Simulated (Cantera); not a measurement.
**Stirred combustor or abatement burner**

A perfectly stirred reactor is fed with 4.85 % C2H6, 20.0 % O2, 75.2 % N2, at 0.550 bar; it is adiabatic with a 800 K inlet, and is followed from long to short residence time, starting on the burning branch (τ in s: 0.19, 0.063, 0.02, 0.0067, 0.0022, 0.00071, 0.00023, 7.6e-05, 2.5e-05).

Model: GRI-Mech 3.0 (53 species, 325 reactions), integrated in Cantera.

| τ (s) | T (K) | x C2H6 | x O2 | x H2O | x C2H2 | x NO | x O | x C2H4 |
|---|---|---|---|---|---|---|---|---|
| 0.19 | 2364 | 7.82e-8 | 0.0314 | 0.133 | 1.30e-7 | 0.00510 | 0.00187 | 1.48e-7 |
| 0.063 | 2355 | 2.32e-7 | 0.0325 | 0.132 | 3.45e-7 | 0.00355 | 0.00212 | 4.22e-7 |
| 0.020 | 2324 | 7.14e-7 | 0.0345 | 0.130 | 8.12e-7 | 0.00185 | 0.00276 | 1.15e-6 |
| 0.0067 | 2264 | 2.03e-6 | 0.0371 | 0.126 | 1.48e-6 | 0.000769 | 0.00400 | 2.54e-6 |
| 0.0022 | 2182 | 5.76e-6 | 0.0400 | 0.122 | 2.41e-6 | 0.000273 | 0.00579 | 5.00e-6 |
| 0.00071 | 2095 | 1.68e-5 | 0.0430 | 0.117 | 4.15e-6 | 0.000103 | 0.00758 | 1.00e-5 |
| 0.00023 | 2015 | 5.33e-5 | 0.0472 | 0.114 | 9.16e-6 | 4.75e-5 | 0.00837 | 2.45e-5 |
| 7.6e-5 | 1926 | 0.000223 | 0.0573 | 0.112 | 3.76e-5 | 2.36e-5 | 0.00631 | 0.000102 |
| 2.5e-5 | 800 | 0.0485 | 0.200 | <1e-12 | <1e-12 | <1e-12 | <1e-12 | <1e-12 |
x: mole fraction; the columns are a selection and need not sum to one.
